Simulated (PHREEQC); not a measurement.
0.19 g of hydrous ferric oxide (600 m²/g; 0.2 weak and 0.005 strong sites per Fe, Dzombak-Morel constants, diffuse double layer) in 1 kg of water with 0.1 mol/kgw of an inert sodium salt, at 25 °C; the pH is set by adding NaOH or the inert anion's acid. Oxygen alone is held at its pressure in air (log pO2 = -0.68). CO2 from the air is kept out. Precipitation was switched off in this run.

Base run: PHREEQC, ion-association model, wateq4f.dat. Each further column changes one thing. The table gives surface charge σ (C/m²).

| pH | base | background salt from 0.1 to 0.01 mol/kgw | oxide from 0.19 to 0.95 g/kgw | 0.001 mol/kgw CdCl2 added |
|---|---|---|---|---|
| 4 | 0.321 | 0.216 | 0.321 | 0.322 |
| 4.38 | 0.285 | ___ | 0.286 | 0.287 |
| 5.12 | 0.201 | 0.104 | 0.201 | ___ |
| 5.5 | 0.159 | 0.077 | 0.159 | 0.162 |
| 6.25 | 0.091 | 0.039 | 0.091 | 0.096 |
| 6.62 | 0.066 | 0.027 | 0.066 | 0.075 |
| 7.38 | 0.027 | ___ | 0.027 | 0.064 |
| 7.75 | 0.013 | 0.005 | 0.013 | 0.065 |
| 8.5 | -0.014 | -0.005 | -0.014 | 0.065 |
| 8.88 | -0.029 | ___ | -0.029 | 0.065 |
| 9.62 | -0.067 | -0.027 | -0.067 | ___ |
| 10 | -0.094 | -0.040 | -0.094 | 0.057 |

Question: Some entries are withheld; supply them.

Answer: 
- 4.38, background salt from 0.1 to 0.01 mol/kgw: 0.173
- 5.12, 0.001 mol/kgw CdCl2 added: 0.203
- 7.38, background salt from 0.1 to 0.01 mol/kgw: 0.010
- 8.88, background salt from 0.1 to 0.01 mol/kgw: -0.011
- 9.62, 0.001 mol/kgw CdCl2 added: 0.061

 In at least one series the solution becomes supersaturated in solids that the run did not let form, among them Cd(OH)2.
